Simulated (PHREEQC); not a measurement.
## Brine (model solution)

Consider water at 16 °C with 1.4 mol KCl, 0.59 mol K2SO4 and 0.78 mol MgCl2 per kg of water. Closed to the air; pH follows from the charge balance.

Model: Pitzer model, pitzer.dat, run in PHREEQC.

Q: Give the saturation index SI = log(IAP/K) of Kieserite (MgSO4:H2O), Arcanite (K2SO4), Carnallite (KMgCl3:6H2O), Hexahydrite (MgSO4:6H2O), before anything precipitates. Which could form?

A: Kieserite -2.46; Arcanite +0.30; Carnallite -4.25; Hexahydrite -1.31. Supersaturated: Arcanite.
